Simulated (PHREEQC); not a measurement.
Part of a PHREEQC output (ion-association model, phreeqc.dat) (species under 1e-09 mol/kgw left out):

```
Initial solution 1.

-----------------------------Solution composition------------------------------

	Elements           Molality       Moles

	Cu(2)             7.900e-04   7.900e-04
	S(6)              1.508e-01   1.508e-01

----------------------------Description of solution----------------------------

                                       pH  =   0.859      Charge balance
                                       pe  =   4.000
    Specific Conductance (µS/cm,  25°C)  = 55255
                        Density (g/cm³)  =   1.00630
                               Volume (L)  =   1.00849
                        Activity of water  =   0.994
                 Ionic strength (mol/kgw)  =   1.991e-01
                       Mass of water (kg)  =   1.000e+00
                 Total alkalinity (eq/kg)  =  -3.000e-01
                       Temperature (°C)  =  25.00
                  Electrical balance (eq)  =  -7.353e-10
 Percent error, 100*(Cat-|An|)/(Cat+|An|)  =  -0.00
                               Iterations  =   8
                                  Total H  = 1.113124e+02
                                  Total O  = 5.610938e+01

----------------------------Distribution of species----------------------------

                                               Log       Log       Log    mole V
   Species          Molality    Activity  Molality  Activity     Gamma  cm³/mol

   H+              1.734e-01   1.384e-01    -0.761    -0.859    -0.098      0.00
   H2O             5.551e+01   9.945e-01     1.744    -0.002     0.000     18.07
Cu(2)         7.900e-04
   Cu+2            5.451e-04   1.787e-04    -3.263    -3.748    -0.484    -25.76
   CuSO4           2.449e-04   2.563e-04    -3.611    -3.591     0.020     13.09
S(6)          1.508e-01
   HSO4-           1.266e-01   9.450e-02    -0.898    -1.025    -0.127     40.65
   SO4-2           2.398e-02   7.025e-03    -1.620    -2.153    -0.533     16.08
   CuSO4           2.449e-04   2.563e-04    -3.611    -3.591     0.020     13.09

------------------------------Saturation indices-------------------------------

  Phase               SI** log IAP   log K(298 K,   1 atm)

  H2(g)            -9.77    -12.87   -3.10  H2
  H2O(g)           -1.51     -0.00    1.50  H2O
  O2(g)           -63.76    -66.65   -2.89  O2

**For a gas, SI = log10(fugacity). Fugacity = pressure * phi / 1 atm.
  For ideal gases, phi = 1.
```

Question: What share of the Cu does its main species hold, and what mean charge does dissolved Cu carry?

Answer: Cu+2 holds 69 % of the Cu; over all its species the charge per Cu is 1.38.

Precipitation was switched off in this run. Complexes and solids missing from the database can't appear. Rows of some solids may be left out of the saturation table. The pe isn't typed and stays at its default of 4, so the indices of metals, sulfur and redox gases mean little.
